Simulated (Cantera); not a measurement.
A perfectly stirred reactor is fed with C2H6 : O2 : N2 = 1 : 6.73 : 25.3 (molar parts), equivalence ratio 0.52, at 16.0 bar; it is adiabatic with a 375 K inlet, and is followed from long to short residence time, starting on the burning branch (τ in s: 0.021, 0.011, 0.006, 0.0033, 0.0018, 0.00096, 0.00052, 0.00028, 0.00015, 8.2e-05).

Model: GRI-Mech 3.0 (53 species, 325 reactions), integrated in Cantera. The pressure lies above the range GRI-Mech 3.0 was tuned for (to about 10 atm).

x: mole fraction; the columns are a selection and need not sum to one.

```
τ (s)    T (K)    x C2H6    x O2    x CH2   x CH2CO    x CH3
-------  -----  --------  ------  -------  --------  -------
0.021     1601   4.20e-6  0.0966  1.57e-9   9.24e-6  3.30e-7
0.011     1598         …  0.0967        …         …        …
0.0060    1594         …  0.0970        …         …        …
0.0033    1586   2.04e-5  0.0975  1.07e-8   4.25e-5  2.03e-6
0.0018    1570   3.94e-5  0.0986  1.95e-8   7.83e-5  4.13e-6
0.00096   1507  0.000133   0.103  2.78e-8  0.000230  9.98e-6
0.00052    375    0.0303   0.204   <1e-12    <1e-12   <1e-12
0.00028    375    0.0303   0.204   <1e-12    <1e-12   <1e-12
0.00015    375    0.0303   0.204   <1e-12    <1e-12   <1e-12
8.2e-5     375    0.0303   0.204   <1e-12    <1e-12   <1e-12
```

Question: Complete the blanks.

Answer: 
- 0.011, x C2H6: 7.08e-6
- 0.011, x CH2: 3.05e-9
- 0.011, x CH2CO: 1.54e-5
- 0.011, x CH3: 5.97e-7
- 0.0060, x C2H6: 1.18e-5
- 0.0060, x CH2: 5.73e-9
- 0.0060, x CH2CO: 2.53e-5
- 0.0060, x CH3: 1.08e-6
